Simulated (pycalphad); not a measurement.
CALPHAD calculation (pycalphad, COST 507 light-alloy database (1999)), 1 atm. The data set is of 1999 and partly superseded. Phase fractions are per mole of atoms.

Q: Give the equilibrium state of Mg-3.15Cu-19.3Si (at.%) at 377 °C.

A: MG2SI, fraction 0.579, with no Cu, 33.3 Si at.%; hcp, fraction 0.327, with 0.01 Cu, <0.01 Si at.%; CUMG2, fraction 0.094, with 33.3 Cu, no Si at.%.

Q: Give the equilibrium state of Mg-3.15Cu-19.3Si (at.%) at 927 °C.

A: 
```
T = 1200.00 K, P = 101325 Pa, N = 1 mol of atoms
G = -70173 J/mol, H = 23233 J/mol, S = 77.84 J/(mol K)  (SER reference)
chemical potentials (J/mol): Mg -65640, Cu -119584, Si -80322
phase             fraction      x(Mg)      x(Cu)      x(Si)
LIQUID              0.7321     0.8153     0.0430     0.1416
MG2SI               0.2679     0.6667       none     0.3333
```

Database names, with the compositions (at.%) that they take in these runs: MG2SI: Mg 67 Si 33; CUMG2: Mg 67 Cu 33. An entry "none" or "no" means that the model of the phase leaves that element out.
